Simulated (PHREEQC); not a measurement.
Part of a PHREEQC output (ion-association model, wateq4f.dat) (species under 1e-09 mol/kgw left out):

```
Initial solution 1.

-----------------------------Solution composition------------------------------

	Elements           Molality       Moles

	As(5)             7.800e-05   7.800e-05
	F                 2.160e-02   2.160e-02
	N(-3)             2.200e-03   2.200e-03
	Si                1.100e-03   1.100e-03

----------------------------Description of solution----------------------------

                                       pH  =   2.548      Charge balance
                                       pe  =   4.000
                        Activity of water  =   1.000
                 Ionic strength (mol/kgw)  =   6.356e-03
                       Mass of water (kg)  =   1.000e+00
                 Total alkalinity (eq/kg)  =  -1.948e-02
                       Temperature (°C)  =  25.00
                  Electrical balance (eq)  =  -4.880e-13
 Percent error, 100*(Cat-|An|)/(Cat+|An|)  =  -0.00
                               Iterations  =  17
                                  Total H  = 1.110365e+02
                                  Total O  = 5.550653e+01

----------------------------Distribution of species----------------------------

                                               Log       Log       Log    mole V
   Species          Molality    Activity  Molality  Activity     Gamma  cm³/mol

   H+              3.056e-03   2.833e-03    -2.515    -2.548    -0.033      0.00
   H2O             5.551e+01   9.996e-01     1.744    -0.000     0.000     18.07
As(5)         7.800e-05
   H2AsO4-         5.136e-05   4.720e-05    -4.289    -4.326    -0.037     (0)
   H3AsO4          2.664e-05   2.668e-05    -4.574    -4.574     0.001     (0)
   HAsO4-2         1.616e-09   1.153e-09    -8.792    -8.938    -0.147     (0)
F             2.160e-02
   HF              1.122e-02   1.123e-02    -1.950    -1.950     0.001     (0)
   F-              2.880e-03   2.644e-03    -2.541    -2.578    -0.037     (0)
   SiF6-2          1.100e-03   7.899e-04    -2.959    -3.102    -0.144     (0)
   H2F2            3.283e-04   3.287e-04    -3.484    -3.483     0.001     (0)
   HF2-            1.241e-04   1.139e-04    -3.906    -3.943    -0.037     (0)
N(-3)         2.200e-03
   NH4+            2.200e-03   2.022e-03    -2.658    -2.694    -0.037     (0)
Si            1.100e-03
   SiF6-2          1.100e-03   7.899e-04    -2.959    -3.102    -0.144     (0)
   H4SiO4          2.367e-08   2.371e-08    -7.626    -7.625     0.001     (0)

------------------------------Saturation indices-------------------------------

  Phase               SI** log IAP   log K(298 K,   1 atm)

  As2O5(cr)       -17.38     -9.15    8.23  As2O5
  Chalcedony       -4.07     -7.62   -3.55  SiO2
  Cristobalite     -4.04     -7.62   -3.59  SiO2
  H2(g)           -13.10    -16.25   -3.15  H2
  H2O(g)           -1.51     -0.00    1.51  H2O
  NH3(g)          -11.16     -9.39    1.77  NH3
  O2(g)           -57.00    -59.89   -2.89  O2
  Quartz           -3.64     -7.62   -3.98  SiO2
  Silicagel        -4.61     -7.62   -3.02  SiO2
  SiO2(a)          -4.91     -7.62   -2.71  SiO2

**For a gas, SI = log10(fugacity). Fugacity = pressure * phi / 1 atm.
  For ideal gases, phi = 1.
```

Question: What share of the As does its main species hold, and what mean charge does dissolved As carry?

Answer: H2AsO4- holds 66 % of the As; over all its species the charge per As is -0.66.

No solid was allowed to form. SiF6-2 is the database's only silicon fluoride. Rows of some solids may be left out of the saturation table. The pe isn't typed and stays at its default of 4, so the indices of metals, sulfur and redox gases mean little.
